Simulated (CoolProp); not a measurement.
The fluid at 293.15 K and 0.126 MPa is throttled through a valve to 0.0369 MPa with no heat exchange. The same conditions are run with several fluids, on thermodynamics alone (safety and materials aside).

Model: reference Helmholtz-energy equation of state of each fluid (ethylene: Smukala 2000; R152A: Outcalt 1996; carbonyl sulfide: Lemmon 2006; normal hydrogen: Leachman 2009; CF3OCH3 (HFE-143m): Akasaka 2012), in CoolProp.

### Question
Rank ethylene, R152A, carbonyl sulfide, normal hydrogen, CF3OCH3 (HFE-143m) by temperature change (K), highest first.

### Answer
normal hydrogen (+0.0), ethylene (-0.9), carbonyl sulfide (-1.9), CF3OCH3 (HFE-143m) (-2.3), R152A (-2.7)

```tsv
fluid	final density (kg/m³)
ethylene	0.427
R152A	1.02
carbonyl sulfide	0.919
normal hydrogen	0.0305
CF3OCH3 (HFE-143m)	1.54
```
